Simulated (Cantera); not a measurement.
Cantera run, input and output.

```python
import numpy as np
import cantera as ct

gas = ct.Solution("gri30.yaml")
gas.TPX = 575, 1100000, {'C2H4': 1, 'O2': 3.45, 'N2': 13}
inlet = ct.Reservoir(gas, clone=True)
gas.equilibrate("HP")  # start burning
reactor = ct.IdealGasConstPressureReactor(gas, energy="on", clone=False)
exhaust = ct.Reservoir(gas, clone=True)
tau = [0.038, 0.019, 0.0093, 0.0046, 0.0023, 0.0011, 0.00055, 0.00027, 0.00013, 6.6e-05, 3.2e-05, 1.6e-05][0]
for a, b in ((inlet, reactor), (reactor, exhaust)):
    ct.MassFlowController(a, b, mdot=lambda t: reactor.mass / tau)
net = ct.ReactorNet([reactor])
show = ['C2H4', 'O2', 'H2', 'C2H2', 'O', 'CH2', 'NO2']

rows = []
print(f"{'tau/s':>10s}{'T/K':>9s}" + "".join(f"{s:>11s}" for s in show))
for tau in [0.038, 0.019, 0.0093, 0.0046, 0.0023, 0.0011, 0.00055, 0.00027, 0.00013, 6.6e-05, 3.2e-05, 1.6e-05]:
    net.initial_time = 0.0
    net.advance(30 * tau)
    before = gas.X
    net.advance(40 * tau)
    drift = np.max(np.abs(gas.X - before) / (gas.X + 1e-9))
    rows.append([gas.T, *gas[show].X, drift])
    print(f"{tau:10.3e}{gas.T:9.1f}" + "".join(f"{x:11.3e}" for x in gas[show].X))
```

It prints:

```
     tau/s      T/K       C2H4         O2         H2       C2H2          O        CH2        NO2
 3.800e-02   2457.6  3.051e-07  2.500e-02  1.042e-03  3.765e-07  5.688e-04  1.476e-08  6.286e-06
 1.900e-02   2458.3  6.013e-07  2.542e-02  1.054e-03  7.322e-07  5.827e-04  2.937e-08  5.531e-06
 9.300e-03   2458.6  1.201e-06  2.600e-02  1.077e-03  1.432e-06  6.053e-04  5.945e-08  4.521e-06
 4.600e-03   2457.6  2.353e-06  2.667e-02  1.122e-03  2.719e-06  6.400e-04  1.184e-07  3.459e-06
 2.300e-03   2453.7  4.503e-06  2.741e-02  1.208e-03  4.964e-06  6.950e-04  2.311e-07  2.541e-06
 1.100e-03   2444.0  8.761e-06  2.833e-02  1.377e-03  8.945e-06  7.963e-04  4.621e-07  1.815e-06
 5.500e-04   2427.0  1.582e-05  2.946e-02  1.652e-03  1.452e-05  9.632e-04  8.625e-07  1.353e-06
 2.700e-04   2399.2  2.787e-05  3.102e-02  2.093e-03  2.220e-05  1.248e-03  1.577e-06  1.017e-06
 1.300e-04   2358.1  4.836e-05  3.317e-02  2.735e-03  3.260e-05  1.697e-03  2.809e-06  7.414e-07
 6.600e-05   2308.1  8.015e-05  3.574e-02  3.491e-03  4.595e-05  2.264e-03  4.636e-06  5.295e-07
 3.200e-05   2241.5  1.408e-04  3.926e-02  4.431e-03  6.781e-05  2.988e-03  7.740e-06  3.563e-07
 1.600e-05   2162.3  2.565e-04  4.385e-02  5.405e-03  1.043e-04  3.646e-03  1.262e-05  2.353e-07
```

Computed with Cantera and GRI-Mech 3.0 (53 species, 325 reactions). GRI-Mech 3.0 was tuned for natural gas; its chemistry of ethylene as a main component is partial and can be far from experiment.
